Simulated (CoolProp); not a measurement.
The fluid at 298.15 K and 0.767 MPa (liquid) is heated at constant pressure to 398.4 K. The same conditions are run with several fluids, on thermodynamics alone (safety and materials aside).

Computed with CoolProp (reference Helmholtz-energy equation of state of each fluid (neopentane: Lemmon 2006; cis-2-butene: Lemmon 2005; n-perfluorobutane: Gao 2022; R1224YDZ: Akasaka 2023; isopentane: Lemmon 2006)).

Problem. Rank neopentane, cis-2-butene, n-perfluorobutane, R1224YDZ, isopentane by heat (kJ/kg), highest first.

Solution. cis-2-butene (549), isopentane (517), neopentane (486), R1224YDZ (244), n-perfluorobutane (177)

```csv
fluid,final density (kg/m³)
neopentane,18.9
cis-2-butene,14.3
n-perfluorobutane,61.5
R1224YDZ,38.7
isopentane,19.5
```
